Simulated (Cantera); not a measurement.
# Thermodynamics of silicon oxide and oxynitride deposition, feed TEOS + CO2

A closed system holds: 1 mol TEOS, a varied amount of CO2, held at 36.0 mbar.

Equilibrium computed with Cantera from the NASA thermochemical tables; the gas is ideal and each condensed phase is pure. Candidate condensed phases: C, C6H6, C7H8, C8H18, H2O, Si, SiC, SiO2; 123 gas species. The feed counts by its element totals alone. The tables hold silica as quartz up to 1696 K and as liquid above; real silica turns to tridymite and cristobalite and melts near 1996 K. Kinetics and transport are ignored.

Stable condensed phases:

```
T in K \ n(CO2) in mol
         2.6 3.3 4.4 5.8 7.5 9.9  13  17
   1373    A   A   A   A   B   B   B   B
   1323    A   A   A   A   B   B   B   B
   1273    A   A   A   A   B   B   B   B
   1223    A   A   A   A   B   B   B   B
   1173    A   A   A   A   B   B   B   B
   1123    A   A   A   A   B   B   B   B
   1073    A   A   A   A   B   B   B   B
   1023    A   A   A   A   B   B   B   B
    973    A   A   A   A   B   B   B   B
    923    A   A   A   A   B   B   B   B
    873    A   A   A   A   A   B   B   B
    823    A   A   A   A   A   A   A   A
```

A: C + SiO2; B: SiO2.
